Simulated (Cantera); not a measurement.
A freely propagating, adiabatic, planar premixed flame of 6.45 % C2H6, 16.1 % O2, 77.4 % N2, equivalence ratio 1.4, unburnt at 475 K and 0.200 bar; mixture-averaged transport, grid criteria slope 0.08 and curve 0.16, no radiation.

Computed with Cantera and GRI-Mech 3.0 (53 species, 325 reactions). Burning velocities carry a grid error of a few per cent, more on coarse grids.

Task: Predict: laminar burning velocity; thermal thickness; peak x(H); peak x(C2H); peak x(C2H4); peak x(CH2O).

Result: 
```
Quantity                     Result
------------------------  ---------
laminar burning velocity  53.9 cm/s
thermal thickness           2.20 mm
peak x(H)                   0.00865
peak x(C2H)                 2.22e-6
peak x(C2H4)                0.00764
peak x(CH2O)                0.00195
```
